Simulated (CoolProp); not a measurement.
A single-stage vapour-compression cycle with the fluid: evaporating at 235.15 K (dew point), condensing at 271.15 K (bubble point), superheat 0 K, subcooling 5 K, compressor efficiency 0.6, no pressure losses. The same conditions are run with several fluids, on thermodynamics alone (safety and materials aside).

Computed with CoolProp (reference Helmholtz-energy equation of state of each fluid (fluoroethane (R161): Wu 2012; C3F8 (R218): Lemmon 2006; R134a: Tillner-Roth 1994; R142b: Lemmon 2006; ethylene: Smukala 2000; R1234yf: Lemmon 2022)).

```json
[
 {"fluid": "fluoroethane (R161)", "cooling COP": "3.53", "pressure ratio": "4.12", "discharge temperature (K)": "[?]", "refrigerating effect (kJ/kg)": "363", "volumetric capacity (kJ/m³)": "915"},
 {"fluid": "C3F8 (R218)", "cooling COP": "3.24", "pressure ratio": "4.05", "discharge temperature (K)": "272.4", "refrigerating effect (kJ/kg)": "[?]", "volumetric capacity (kJ/m³)": "[?]"},
 {"fluid": "R134a", "cooling COP": "3.53", "pressure ratio": "4.79", "discharge temperature (K)": "305.2", "refrigerating effect (kJ/kg)": "[?]", "volumetric capacity (kJ/m³)": "564"},
 {"fluid": "R142b", "cooling COP": "3.58", "pressure ratio": "[?]", "discharge temperature (K)": "308.9", "refrigerating effect (kJ/kg)": "201", "volumetric capacity (kJ/m³)": "279"},
 {"fluid": "ethylene", "cooling COP": "[?]", "pressure ratio": "[?]", "discharge temperature (K)": "311.5", "refrigerating effect (kJ/kg)": "251", "volumetric capacity (kJ/m³)": "7150"},
 {"fluid": "R1234yf", "cooling COP": "[?]", "pressure ratio": "4.31", "discharge temperature (K)": "290.6", "refrigerating effect (kJ/kg)": "147", "volumetric capacity (kJ/m³)": "608"}
]
```

Q: Complete the blanks.

A: 
- fluoroethane (R161), discharge temperature (K): 325.7
- C3F8 (R218), refrigerating effect (kJ/kg): 74.2
- C3F8 (R218), volumetric capacity (kJ/m³): 722
- R134a, refrigerating effect (kJ/kg): 185
- R142b, pressure ratio: 5.06
- ethylene, cooling COP: 2.75
- ethylene, pressure ratio: 2.54
- R1234yf, cooling COP: 3.48
